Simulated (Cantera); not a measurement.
Standard-state values (1 bar) from the NASA 1993 polynomials, evaluated with Cantera. Values are per mole of reaction as written; species without (g) are pure solids or liquids, kept so even where they would boil at 1 bar.

Question: Between 948 and 2548 K, where is each reaction favourable under standard conditions?
- 2 H2O2(g) + Zr = 2 H2O(g) + ZrO2(g)

Answer: 
- 2 H2O2(g) + Zr = 2 H2O(g) + ZrO2(g): ΔG° is -632 kJ at 948 K and -825 kJ at 2548 K; it stays negative (K > 1). ΔH° is -560 kJ and ΔS° 104 J/K at 2548 K.
